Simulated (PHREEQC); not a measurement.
Part of a PHREEQC output (Pitzer model, pitzer.dat) (species under 1e-09 mol/kgw left out):

```
Initial solution 1.

-----------------------------Solution composition------------------------------

	Elements           Molality       Moles

	C(4)              1.920e-03   1.920e-03  Equilibrium with CO2(g)
	Cl                5.610e+00   5.610e+00
	Fe                5.500e-02   5.500e-02
	Na                5.500e+00   5.500e+00

----------------------------Description of solution----------------------------

                                       pH  =   3.748      Charge balance
                                       pe  =   4.000
    Specific Conductance (µS/cm,  15°C)  = 189318
                        Density (g/cm³)  =   1.19068
                               Volume (L)  =   1.11574
                        Activity of water  =   0.779
                 Ionic strength (mol/kgw)  =   5.665e+00
                       Mass of water (kg)  =   1.000e+00
                 Total alkalinity (eq/kg)  =  -7.990e-16
                       Total CO2 (mol/kg)  =   1.920e-03
                       Temperature (°C)  =  15.00
                  Electrical balance (eq)  =  -3.712e-13
 Percent error, 100*(Cat-|An|)/(Cat+|An|)  =  -0.00
                               Iterations  =  22
                         Gamma iterations  =   6
                      Osmotic coefficient  =   1.24075
                         Density of water  =   0.99910
                                  Total H  = 1.110125e+02
                                  Total O  = 5.551008e+01

----------------------------Distribution of species----------------------------

                                                    MacInnes  MacInnes
                                MacInnes       Log       Log       Log    mole V
   Species          Molality    Activity  Molality  Activity     Gamma  cm³/mol

   H+              2.769e-05   1.787e-04    -4.558    -3.748     0.810      0.00
   H2O             5.551e+01   7.791e-01     1.744    -0.108     0.000     18.03
C(4)          1.920e-03
   CO2             1.892e-03   4.557e-03    -2.723    -2.341     0.382     33.93
   HCO3-           2.769e-05   7.760e-06    -4.558    -5.110    -0.552     36.77
Cl            5.610e+00
   Cl-             5.610e+00   3.298e+00     0.749     0.518    -0.231     19.72
Fe            5.500e-02
   Fe+2            5.500e-02   9.060e-02    -1.260    -1.043     0.217    -18.01
Na            5.500e+00
   Na+             5.500e+00   7.972e+00     0.740     0.902     0.161      0.93

------------------------------Saturation indices-------------------------------

  Phase               SI** log IAP   log K(288 K,   1 atm)

  CO2(g)           -1.00     -2.34   -1.34  CO2	 Pressure   0.1 atm, phi 0.999
  H2O(g)           -1.88     -0.11    1.77  H2O
  Halite           -0.14      1.42    1.56  NaCl
  Nahcolite        -3.91    -14.65  -10.74  NaHCO3
  Natron          -10.26    -11.08   -0.82  Na2CO3:10H2O
  Trona           -13.48    -24.86  -11.38  Na3H(CO3)2:2H2O

**For a gas, SI = log10(fugacity). Fugacity = pressure * phi / 1 atm.
  For ideal gases, phi = 1.
```

### Question
What share of the C does its main species hold, and what mean charge does dissolved C carry?

### Answer
CO2 holds 99 % of the C; over all its species the charge per C is -0.01.

No solid was allowed to form. In brines, pH and single-ion activities rest on the MacInnes convention. Rows of some solids may be left out of the saturation table. The pe isn't typed and stays at its default of 4, so the indices of metals, sulfur and redox gases mean little. Solids whose constants lack an enthalpy keep their 25 °C log K in the table.
